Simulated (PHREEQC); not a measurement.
Part of a PHREEQC output (ion-association model, phreeqc.dat) (species under 1e-09 mol/kgw left out):

```
Initial solution 1.

-----------------------------Solution composition------------------------------

	Elements           Molality       Moles

	F                 6.264e-02   6.264e-02
	K                 1.500e-02   1.500e-02
	S(6)              2.600e-01   2.600e-01
	Si                9.400e-04   9.400e-04

----------------------------Description of solution----------------------------

                                       pH  =   0.656      Charge balance
                                       pe  =   4.000
    Specific Conductance (µS/cm,  20°C)  = 76933
                        Density (g/cm³)  =   1.01487
                               Volume (L)  =   1.01230
                        Activity of water  =   0.990
                 Ionic strength (mol/kgw)  =   3.333e-01
                       Mass of water (kg)  =   1.000e+00
                 Total alkalinity (eq/kg)  =  -5.676e-01
                       Temperature (°C)  =  20.00
                  Electrical balance (eq)  =  -2.106e-16
 Percent error, 100*(Cat-|An|)/(Cat+|An|)  =  -0.00
                               Iterations  =  15
                                  Total H  = 1.115763e+02
                                  Total O  = 5.654622e+01

----------------------------Distribution of species----------------------------

                                               Log       Log       Log    mole V
   Species          Molality    Activity  Molality  Activity     Gamma  cm³/mol

   H+              2.830e-01   2.207e-01    -0.548    -0.656    -0.108      0.00
   H2O             5.551e+01   9.895e-01     1.744    -0.005     0.000     18.05
F             6.264e-02
   HF              5.657e-02   6.109e-02    -1.247    -1.214     0.033     12.26
   SiF6-2          9.400e-04   2.360e-04    -3.027    -3.627    -0.600     44.19
   F-              3.023e-04   2.018e-04    -3.520    -3.695    -0.176     -0.90
   HF2-            6.182e-05   4.535e-05    -4.209    -4.343    -0.135     22.30
K             1.500e-02
   K+              1.426e-02   9.629e-03    -1.846    -2.016    -0.171      9.27
   KSO4-           7.365e-04   5.282e-04    -3.133    -3.277    -0.144     34.45
S(6)          2.600e-01
   HSO4-           2.242e-01   1.645e-01    -0.649    -0.784    -0.135     40.38
   SO4-2           3.503e-02   8.531e-03    -1.456    -2.069    -0.613     15.76
   KSO4-           7.365e-04   5.282e-04    -3.133    -3.277    -0.144     34.45
Si            9.400e-04
   SiF6-2          9.400e-04   2.360e-04    -3.027    -3.627    -0.600     44.19

------------------------------Saturation indices-------------------------------

  Phase               SI** log IAP   log K(293 K,   1 atm)

  Chalcedony       -5.61     -9.22   -3.61  SiO2
  H2(g)            -9.35    -12.44   -3.09  H2
  H2O(g)           -1.64     -0.00    1.63  H2O
  O2(g)           -66.30    -69.15   -2.85  O2
  Quartz           -5.17     -9.22   -4.06  SiO2
  SiO2(a)          -6.47     -9.22   -2.75  SiO2

**For a gas, SI = log10(fugacity). Fugacity = pressure * phi / 1 atm.
  For ideal gases, phi = 1.
```

### Question
What share of the S does its main species hold, and what mean charge does dissolved S carry?

### Answer
HSO4- holds 86 % of the S; over all its species the charge per S is -1.13.

Precipitation was switched off in this run. SiF6-2 is the database's only silicon fluoride. Rows of some solids may be left out of the saturation table. The pe isn't typed and stays at its default of 4, so the indices of metals, sulfur and redox gases mean little.
